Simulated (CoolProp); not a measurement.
R1234yf at 298.15 K and 2.64 MPa flows at 0.67 m/s in a round tube of 4.6 mm bore and 45 µm roughness, fully developed (64/Re and Nu = 3.66 if laminar; Colebrook and Gnielinski if turbulent). Each further row changes one setting.

Model: reference Helmholtz-energy equation of state, Lemmon 2022, in CoolProp.

```tsv
case	Reynolds number	Darcy friction factor	pressure drop (Pa/m)	heat-transfer coefficient (W/(m² K))	mass flow (kg/h)
as stated	22300	0.0402	2170	2360	44.3
velocity 1.34 m/s	44600	0.0390	8410	4720	88.6
diameter 9.2 mm	44600	0.0322	869	2050	177
```

Viscosity comes from a separate model (Bell 2016), an estimate that may be off by 10 % or more. Thermal conductivity comes from a separate model (Perkins 2011).
